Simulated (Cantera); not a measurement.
Input: 1 mol C₃H₆, 0.045 mol NH₃, held at 2.60 mbar.

These are equilibrium values from Cantera (NASA tables, ideal gas, pure condensed phases), not measurements of a reactor. Candidate condensed phases: C, C₆H₆, C₇H₈, C₈H₁₈; 92 gas species. Equilibrium is a limit: real reactors are often held back by kinetics, nucleation or transport. All values below are at 700 °C.

Base state: H₂ 0.992, N₂ 0.00728, CH₄ 0.000329 (mole fractions); condensed: C(graphite).

### Question
What changes in the equilibrium state with this change: C₃H₆ replaced by CH₃OH?

### Answer
```csv
species,before,after
H₂,0.992,0.669
CO,0,0.323
N₂,0.00728,0.00729
H₂O,0,0.000349
CO₂,0,0.000272
CH₄,0.000329,0.000150
"C(graphite), mol",3.00,0.00146
```
Further candidate phases: H₂O.
